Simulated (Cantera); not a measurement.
Charge: 1 mol acetone, 0.027 mol O₂, 0.69 mol N₂, equilibrated at 523.15 K and 41300 Torr.

Equilibrium computed with Cantera from the NASA thermochemical tables; the gas is ideal and each condensed phase is pure. Candidate condensed phases: C, C₆H₆, C₇H₈, C₈H₁₈, H₂O; 136 gas species. The feed counts by its element totals alone. The ideal-gas law is rough above about 30 bar. Equilibrium is a limit: real reactors are often held back by kinetics, nucleation or transport.

Base state: CH₄ 0.382, H₂O 0.335, N₂ 0.253, CO₂ 0.0262, H₂ 0.00256, NH₃ 0.000669 (mole fractions); condensed: C(graphite).

**Question.** What changes in the equilibrium state with this change: temperature from 523.15 K to 1998.15 K?

**Answer.** 
```tsv
species	before	after
H₂	0.00256	0.617
CO	2.23e-6	0.223
N₂	0.253	0.145
CH₄	0.382	0.00892
H₂O	0.335	0.000894
CO₂	0.0262	7.08e-5
HCN	<1e-9	0.00437
C₂H₂ (acetylene)	<1e-9	0.000468
HNC	<1e-9	0.000247
H	<1e-9	0.000170
C₂H₄	<1e-9	0.000108
C(graphite), mol	1.89	1.88
```
